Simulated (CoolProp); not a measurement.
A simple Rankine cycle with 1-butene: condensing at 294.15 K, boiler at 0.984 MPa, turbine inlet 494.2 K, turbine efficiency 0.6, pump efficiency 0.8, no recuperator. Each further row changes one setting.

Model: reference Helmholtz-energy equation of state, Lemmon 2005, in CoolProp. It is a short technical equation, of lower accuracy than the large ones.

| case | thermal efficiency (%) | net work (kJ/kg) | heat in (kJ/kg) | turbine exit temperature (K) | volume ratio over the turbine |
|---|---|---|---|---|---|
| as stated | 7.0 | 52.1 | 742 | 466.1 | 3.66 |
| turbine inlet 514.2 K | 6.9 | 54.6 | 789 | 486.2 | 3.65 |
| condensing temperature 286.15 K | 8.2 | 62.0 | 760 | 461.1 | 4.70 |
| boiler pressure 0.689 MPa | 5.2 | 39.0 | 746 | 474.1 | 2.57 |
| turbine efficiency 0.5 | 5.8 | 43.1 | 742 | 470.2 | 3.69 |
